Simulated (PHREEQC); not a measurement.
City or well water: an equilibrium model

Model water analysis in mmol/kgw, 20 °C, pH 7.26, pe 11.5: Na 1.15; K 0.0192; Ca 0.522; Mg 0.825; Cl 1.3; S(6) 1.01; Alkalinity (meq/kgw) 0.57; B 0.0414; Ba 0.00135; Zn 0.0606; O(0) (counted as O atoms) 0.0228.

Valence states are taken as typed.

All values are PHREEQC results (ion-association model, phreeqc.dat), not measurements.

```json
{
 "ionic_strength": "0.00585 mol/kgw",
 "specific_conductance": "380 µS/cm",
 "charge_balance_error": "1.3 %"
}
```

```tsv
species	molality	activity	log γ
Cl-	0.00130	0.00120	-0.035
Na+	0.00115	0.00106	-0.035
SO4-2	0.000889	0.000647	-0.138
Mg+2	0.000748	0.000549	-0.135
HCO3-	0.000552	0.000511	-0.034
Ca+2	0.000481	0.000351	-0.137
```

Precipitation was switched off in this run. Saturation is exceeded, for instance for Barite; the values hold only as long as no solid forms.
